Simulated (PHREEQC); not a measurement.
PHREEQC input (ion-association model, phreeqc.dat):

```
SOLUTION 1
  temp 20
  units mol/kgw
  pH 7 charge
  S(6) 0.11
  Mn(2) 0.11
  Cl 0.0076
  Zn 0.0029
END
```

Output (species under 1e-12 mol/kgw left out):

```
Initial solution 1.

-----------------------------Solution composition------------------------------

	Elements           Molality       Moles

	Cl                7.600e-03   7.600e-03
	Mn(2)             1.100e-01   1.100e-01
	S(6)              1.100e-01   1.100e-01
	Zn                2.900e-03   2.900e-03

----------------------------Description of solution----------------------------

                                       pH  =   3.246      Charge balance
                                       pe  =   4.000
    Specific Conductance (µS/cm,  20°C)  = 9137
                        Density (g/cm³)  =   1.01406
                               Volume (L)  =   1.00297
                        Activity of water  =   0.997
                 Ionic strength (mol/kgw)  =   2.518e-01
                       Mass of water (kg)  =   1.000e+00
                 Total alkalinity (eq/kg)  =  -1.800e-03
                       Temperature (°C)  =  20.00
                  Electrical balance (eq)  =   5.036e-15
 Percent error, 100*(Cat-|An|)/(Cat+|An|)  =   0.00
                               Iterations  =  12
                                  Total H  = 1.110142e+02
                                  Total O  = 5.594622e+01

----------------------------Distribution of species----------------------------

                                               Log       Log       Log    mole V
   Species          Molality    Activity  Molality  Activity     Gamma  cm³/mol

   H+              7.189e-04   5.679e-04    -3.143    -3.246    -0.102      0.00
   OH-             1.741e-11   1.202e-11   -10.759   -10.920    -0.161     -3.63
   H2O             5.551e+01   9.969e-01     1.744    -0.001     0.000     18.05
Cl            7.600e-03
   Cl-             7.060e-03   4.945e-03    -2.151    -2.306    -0.155     18.33
   MnCl+           5.333e-04   3.870e-04    -3.273    -3.412    -0.139     -4.22
   ZnCl+           5.042e-06   3.544e-06    -5.297    -5.451    -0.153    -19.77
   MnCl2           7.882e-07   8.353e-07    -6.103    -6.078     0.025     92.48
   ZnCl2           1.697e-08   1.798e-08    -7.770    -7.745     0.025    112.53
   MnCl3-          1.568e-09   1.138e-09    -8.805    -8.944    -0.139     44.55
   ZnCl3-          1.376e-10   9.676e-11    -9.861   -10.014    -0.153     14.93
   ZnOHCl          9.037e-11   9.577e-11   -10.044   -10.019     0.025     (0)
Mn(2)         1.100e-01
   Mn+2            6.230e-02   1.921e-02    -1.205    -1.716    -0.511    -17.44
   MnSO4           4.716e-02   4.998e-02    -1.326    -1.301     0.025     24.92
   MnCl+           5.333e-04   3.870e-04    -3.273    -3.412    -0.139     -4.22
   MnCl2           7.882e-07   8.353e-07    -6.103    -6.078     0.025     92.48
   MnCl3-          1.568e-09   1.138e-09    -8.805    -8.944    -0.139     44.55
   MnOH+           7.891e-10   5.726e-10    -9.103    -9.242    -0.139     (0)
S(6)          1.100e-01
   SO4-2           5.951e-02   1.612e-02    -1.225    -1.793    -0.567     15.49
   MnSO4           4.716e-02   4.998e-02    -1.326    -1.301     0.025     24.92
   ZnSO4           1.143e-03   1.211e-03    -2.942    -2.917     0.025     22.58
   HSO4-           1.081e-03   8.000e-04    -2.966    -3.097    -0.131     40.31
   Zn(SO4)2-2      5.504e-04   1.650e-04    -3.259    -3.782    -0.523    -13.80
Zn            2.900e-03
   Zn+2            1.202e-03   3.332e-04    -2.920    -3.477    -0.557    -24.12
   ZnSO4           1.143e-03   1.211e-03    -2.942    -2.917     0.025     22.58
   Zn(SO4)2-2      5.504e-04   1.650e-04    -3.259    -3.782    -0.523    -13.80
   ZnCl+           5.042e-06   3.544e-06    -5.297    -5.451    -0.153    -19.77
   ZnCl2           1.697e-08   1.798e-08    -7.770    -7.745     0.025    112.53
   ZnOH+           5.893e-10   4.361e-10    -9.230    -9.360    -0.131     (0)
   ZnCl3-          1.376e-10   9.676e-11    -9.861   -10.014    -0.153     14.93
   ZnOHCl          9.037e-11   9.577e-11   -10.044   -10.019     0.025     (0)

------------------------------Saturation indices-------------------------------

  Phase               SI** log IAP   log K(293 K,   1 atm)

  H2(g)           -14.53    -17.62   -3.09  H2
  H2O(g)           -1.63     -0.00    1.63  H2O
  Hausmannite     -33.48     28.81   62.29  Mn3O4
  Manganite       -13.32     12.02   25.34  MnOOH
  O2(g)           -55.93    -58.79   -2.85  O2
  Pyrochroite     -10.43      4.77   15.20  Mn(OH)2
  Pyrolusite      -22.93     19.26   42.19  MnO2:H2O
  Zn(OH)2(e)       -8.49      3.01   11.50  Zn(OH)2

**For a gas, SI = log10(fugacity). Fugacity = pressure * phi / 1 atm.
  For ideal gases, phi = 1.
```

Precipitation was switched off in this run. Species that the database lacks are ignored. Rows of some solids may be left out of the saturation table. The pe isn't typed and stays at its default of 4, so the indices of metals, sulfur and redox gases mean little.
